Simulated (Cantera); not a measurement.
Source: NASA polynomial tables (part measured, part estimated), evaluated in Cantera. Values are per mole of reaction as written; species without (g) are pure solids or liquids, kept so even where they would boil at 1 bar.

Question: Between 423 and 923 K, where is each reaction favourable under standard conditions?
- 2 H₂O₂(g) + CaF₂ ⇌ 2 HF(g) + Ca(OH)₂ + 2 O(g)
- Ca + H₂O₂(g) ⇌ H₂O(g) + CaO

Answer: 
- 2 H₂O₂(g) + CaF₂ ⇌ 2 HF(g) + Ca(OH)₂ + 2 O(g): ΔG° is 374 kJ at 423 K and 255 kJ at 923 K; it stays positive (K < 1). ΔH° is 480 kJ and ΔS° 244 J/K at 923 K.
- Ca + H₂O₂(g) ⇌ H₂O(g) + CaO: ΔG° is -720 kJ at 423 K and -697 kJ at 923 K; it stays negative (K > 1). ΔH° is -739 kJ and ΔS° -46 J/K at 923 K.
